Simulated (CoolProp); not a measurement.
Computed with CoolProp (reference Helmholtz-energy equation of state, Akasaka 2012).

For CF3OCH3 (HFE-143m), give the phase and the Z, cp (kJ/(kg K)), cv (kJ/(kg K)), speed of sound (m/s) at 420 K and 0.497 MPa; 420 K and 2.49 MPa; 420 K and 4.97 MPa.


- 420 K and 0.497 MPa: gas; Z 0.965, cp 1.15, cv 1.05, speed of sound 189
- 420 K and 2.49 MPa: gas; Z 0.810, cp 1.30, cv 1.08, speed of sound 164
- 420 K and 4.97 MPa: supercritical; Z 0.575, cp 1.89, cv 1.14, speed of sound 133
